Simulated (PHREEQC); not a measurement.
PHREEQC input (ion-association model, wateq4f.dat):

```
SOLUTION 1
  temp 40
  units mol/kgw
  pH 7 charge
  B 0.124
  F 0.496
  Cu(2) 0.062
  N(5) 4e-05
  Cl 4.4e-05
  K 4.4e-05
  C(4) 1 CO2(g) -3.4
END
```

Output (species under 1e-12 mol/kgw left out):

```
Initial solution 1.

-----------------------------Solution composition------------------------------

	Elements           Molality       Moles

	B                 1.240e-01   1.240e-01
	C(4)              9.075e-06   9.075e-06  Equilibrium with CO2(g)
	Cl                4.400e-05   4.400e-05
	Cu(2)             6.200e-02   6.200e-02
	F                 4.960e-01   4.960e-01
	K                 4.400e-05   4.400e-05
	N(5)              4.000e-05   4.000e-05

----------------------------Description of solution----------------------------

                                       pH  =   2.634      Charge balance
                                       pe  =   4.000
                        Activity of water  =   0.997
                 Ionic strength (mol/kgw)  =   1.865e-01
                       Mass of water (kg)  =   1.000e+00
                 Total alkalinity (eq/kg)  =  -3.720e-01
                       Total CO2 (mol/kg)  =   9.075e-06
                       Temperature (°C)  =  40.00
                  Electrical balance (eq)  =   2.237e-13
 Percent error, 100*(Cat-|An|)/(Cat+|An|)  =   0.00
                               Iterations  =  10
                                  Total H  = 1.110384e+02
                                  Total O  = 5.551933e+01

----------------------------Distribution of species----------------------------

                                               Log       Log       Log    mole V
   Species          Molality    Activity  Molality  Activity     Gamma  cm³/mol

   H+              2.919e-03   2.324e-03    -2.535    -2.634    -0.099      0.00
   OH-             1.738e-11   1.228e-11   -10.760   -10.911    -0.151     (0)
   H2O             5.551e+01   9.966e-01     1.744    -0.001     0.000     18.16
B             1.240e-01
   BF4-            1.155e-01   7.865e-02    -0.938    -1.104    -0.167     (0)
   BF3OH-          5.648e-03   3.847e-03    -2.248    -2.415    -0.167     (0)
   H3BO3           1.566e-03   1.635e-03    -2.805    -2.787     0.019     (0)
   BF2(OH)2-       1.308e-03   8.911e-04    -2.883    -3.050    -0.167     (0)
   BF(OH)3-        2.433e-06   1.657e-06    -5.614    -5.781    -0.167     (0)
   H2BO3-          7.711e-10   5.252e-10    -9.113    -9.280    -0.167     (0)
C(4)          9.075e-06
   CO2             9.045e-06   9.442e-06    -5.044    -5.025     0.019     (0)
   CuHCO3+         2.723e-08   2.024e-08    -7.565    -7.694    -0.129     (0)
   HCO3-           2.739e-09   2.041e-09    -8.562    -8.690    -0.128     (0)
   CuCO3           5.366e-12   5.601e-12   -11.270   -11.252     0.019     (0)
Cl            4.400e-05
   Cl-             3.978e-05   2.828e-05    -4.400    -4.548    -0.148     (0)
   CuCl+           4.223e-06   3.031e-06    -5.374    -5.518    -0.144     (0)
   CuCl2           5.147e-11   5.373e-11   -10.288   -10.270     0.019     (0)
Cu(2)         6.200e-02
   Cu+2            6.079e-02   1.979e-02    -1.216    -1.704    -0.487     (0)
   CuF+            1.210e-03   8.999e-04    -2.917    -3.046    -0.129     (0)
   CuCl+           4.223e-06   3.031e-06    -5.374    -5.518    -0.144     (0)
   CuOH+           1.182e-07   8.484e-08    -6.927    -7.071    -0.144     (0)
   Cu2(OH)2+2      4.257e-08   1.300e-08    -7.371    -7.886    -0.515     (0)
   CuHCO3+         2.723e-08   2.024e-08    -7.565    -7.694    -0.129     (0)
   Cu(OH)2         7.280e-11   7.600e-11   -10.138   -10.119     0.019     (0)
   CuCl2           5.147e-11   5.373e-11   -10.288   -10.270     0.019     (0)
   CuCO3           5.366e-12   5.601e-12   -11.270   -11.252     0.019     (0)
F             4.960e-01
   BF4-            1.155e-01   7.865e-02    -0.938    -1.104    -0.167     (0)
   HF              9.668e-03   1.009e-02    -2.015    -1.996     0.019     (0)
   BF3OH-          5.648e-03   3.847e-03    -2.248    -2.415    -0.167     (0)
   F-              3.103e-03   2.192e-03    -2.508    -2.659    -0.151     (0)
   BF2(OH)2-       1.308e-03   8.911e-04    -2.883    -3.050    -0.167     (0)
   CuF+            1.210e-03   8.999e-04    -2.917    -3.046    -0.129     (0)
   H2F2            1.458e-04   1.522e-04    -3.836    -3.818     0.019     (0)
   HF2-            1.315e-04   9.288e-05    -3.881    -4.032    -0.151     (0)
   BF(OH)3-        2.433e-06   1.657e-06    -5.614    -5.781    -0.167     (0)
K             4.400e-05
   K+              4.400e-05   3.129e-05    -4.357    -4.505    -0.148     (0)
N(5)          4.000e-05
   NO3-            4.000e-05   2.777e-05    -4.398    -4.556    -0.158     (0)

------------------------------Saturation indices-------------------------------

  Phase               SI** log IAP   log K(313 K,   1 atm)

  Atacamite        -6.74     -0.06    6.68  Cu2(OH)3Cl
  Azurite         -14.63    -11.96    2.67  Cu3(OH)2(CO3)2
  CO2(g)           -3.40     -5.02   -1.62  CO2
  Cu(OH)2          -4.54      3.56    8.10  Cu(OH)2
  Cu2(OH)3NO3      -8.70     -0.07    8.63  Cu2(OH)3NO3
  CuCO3            -8.35    -17.98   -9.63  CuCO3
  CuF2             -5.93     -7.02   -1.09  CuF2
  CuF2:2H2O        -2.35     -7.02   -4.68  CuF2:2H2O
  H2(g)           -13.27    -16.48   -3.21  H2
  H2O(g)           -1.14     -0.00    1.14  H2O
  Malachite        -8.66     -4.20    4.46  Cu2(OH)2CO3
  Melanothallite  -14.10    -10.80    3.30  CuCl2
  O2(g)           -51.83    -54.82   -2.98  O2
  Tenorite         -3.52      3.56    7.08  CuO

**For a gas, SI = log10(fugacity). Fugacity = pressure * phi / 1 atm.
  For ideal gases, phi = 1.
```

This is a speciation only: nothing precipitates in the calculation. Constants without temperature data keep their 25 °C values here. Real BF4- forms and hydrolyses slowly; the run takes it at equilibrium. Rows of some solids may be left out of the saturation table. The pe isn't typed and stays at its default of 4, so the indices of metals, sulfur and redox gases mean little. Solids whose constants lack an enthalpy keep their 25 °C log K in the table.
